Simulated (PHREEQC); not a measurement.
Consider water at 25 °C with 1.6 mmol/kgw FeCl3, 0.5 mmol/kgw H3AsO4, 0.039 mmol/kgw NaF and 26 mmol/kgw Na2SO4. Closed to the air; pH follows from the charge balance.

Model: ion-association model, wateq4f.dat, run in PHREEQC.

```csv
quantity,before,after
pH,3.37,3.71
ionic strength (mol/kgw),0.0747,0.0766
Na+ (mol/kgw),0.0498,0.0498
H2AsO4- (mol/kgw),0.000468,0.000485
HAsO4-2 (mol/kgw),1.48e-7,3.43e-7
Fe(OH)3 (mol/kgw),2.55e-8,1.78e-7
SI of Halite (NaCl),-5.41,-5.41
```

Name the change that produced these shifts.
(A) 0.033 mol/kgw TMAH added
(B) 0.0012 mol/kgw TMAH added
(C) Na2SO4 left out
(D) 0.00034 mol/kgw NaOH added
(E) diluted 2-fold with water

B, 0.0012 mol/kgw TMAH added

This is a speciation only: nothing precipitates in the calculation. Some of these states are supersaturated (in Jarosite-Na, Fe(OH)3(a), for instance). The database's scorodite may be far more soluble than the real mineral, and it has no iron arsenate complexes; the constant wasn't checked at its source. (CH3)4N+ isn't in the database: it is added as a free cation with an ion size of 4 Å. Fluoro complexes past AlF4- and FeF3 are missing from the database.
